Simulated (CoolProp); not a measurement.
The fluid at 298.15 K and 18.1 MPa (liquid) is heated at constant pressure to 336.4 K. The same conditions are run with several fluids, on thermodynamics alone (safety and materials aside).

The numbers come from the reference Helmholtz-energy equation of state of each fluid (dimethyl carbonate: Zhou 2011; nitrous oxide: Lemmon 2006; tetradecamethylhexasiloxane (MD4M): Thol 2019; R1234yf: Lemmon 2022; n-dodecane: Lemmon 2004) in CoolProp.

Q: Rank dimethyl carbonate, nitrous oxide, tetradecamethylhexasiloxane (MD4M), R1234yf, n-dodecane by heat (kJ/kg), highest first.

A: n-dodecane (86.7), nitrous oxide (84.5), dimethyl carbonate (70.4), tetradecamethylhexasiloxane (MD4M) (66.8), R1234yf (50.2)

| fluid | final phase | final density (kg/m³) |
|---|---|---|
| dimethyl carbonate | liquid | 1030 |
| nitrous oxide | supercritical | 693 |
| tetradecamethylhexasiloxane (MD4M) | liquid | 875 |
| R1234yf | liquid | 1080 |
| n-dodecane | liquid | 732 |
